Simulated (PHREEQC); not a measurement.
Part of a PHREEQC output (Pitzer model, pitzer.dat) (species under 1e-09 mol/kgw left out):

```
Initial solution 1.

-----------------------------Solution composition------------------------------

	Elements           Molality       Moles

	C(4)              9.300e-03   9.300e-03
	K                 9.300e-03   9.300e-03

----------------------------Description of solution----------------------------

                                       pH  =   8.245      Charge balance
                                       pe  =   4.000
    Specific Conductance (µS/cm,  25°C)  = 1028
                        Density (g/cm³)  =   0.99766
                               Volume (L)  =   1.00328
                        Activity of water  =   1.000
                 Ionic strength (mol/kgw)  =   9.401e-03
                       Mass of water (kg)  =   1.000e+00
                 Total alkalinity (eq/kg)  =   9.300e-03
                       Total CO2 (mol/kg)  =   9.300e-03
                       Temperature (°C)  =  25.00
                  Electrical balance (eq)  =   7.112e-13
 Percent error, 100*(Cat-|An|)/(Cat+|An|)  =   0.00
                               Iterations  =  10
                         Gamma iterations  =   3
                      Osmotic coefficient  =   0.96785
                         Density of water  =   0.99704
                                  Total H  = 1.110215e+02
                                  Total O  = 5.553402e+01

----------------------------Distribution of species----------------------------

                                                    MacInnes  MacInnes
                                MacInnes       Log       Log       Log    mole V
   Species          Molality    Activity  Molality  Activity     Gamma  cm³/mol

   OH-             1.965e-06   1.780e-06    -5.707    -5.750    -0.043     -4.04
   H+              6.318e-09   5.685e-09    -8.199    -8.245    -0.046      0.00
   H2O             5.551e+01   9.997e-01     1.744    -0.000     0.000     18.07
C(4)          9.300e-03
   HCO3-           9.097e-03   8.217e-03    -2.041    -2.085    -0.044     24.82
   CO2             1.025e-04   1.026e-04    -3.989    -3.989     0.000     34.43
   CO3-2           1.005e-04   6.618e-05    -3.998    -4.179    -0.182     -3.50
K             9.300e-03
   K+              9.300e-03   8.408e-03    -2.032    -2.075    -0.044      9.07

------------------------------Saturation indices-------------------------------

  Phase               SI** log IAP   log K(298 K,   1 atm)

  CO2(g)           -2.52     -3.99   -1.47  CO2
  H2O(g)           -1.50     -0.00    1.50  H2O
  Kalicinite       -4.56    -14.50   -9.94  KHCO3

**For a gas, SI = log10(fugacity). Fugacity = pressure * phi / 1 atm.
  For ideal gases, phi = 1.
```

What share of the C does its main species hold, and what mean charge does dissolved C carry?

HCO3- holds 98 % of the C; over all its species the charge per C is -1.00.

This is a speciation only: nothing precipitates in the calculation. Species that the database lacks are ignored. Rows of some solids may be left out of the saturation table. The pe isn't typed and stays at its default of 4, so the indices of metals, sulfur and redox gases mean little.
